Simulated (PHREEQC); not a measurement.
## Metal-bearing waste water

A solution holds 34 mmol/kgw Al2(SO4)3, 0.41 mmol/kgw H2SO4 and 1.5 mmol/kgw Na2SO4, at 25 °C. Closed to the air; pH follows from the charge balance.

The numbers come from PHREEQC with the ion-association model, phreeqc.dat.

### Question
Give the saturation index SI = log(IAP/K) of Al(OH)3(a) (Al(OH)3), Gibbsite (Al(OH)3), before anything precipitates. Which could form?

### Answer
Al(OH)3(a) -3.44; Gibbsite -0.75. All of them are undersaturated. (pH 3.44.)
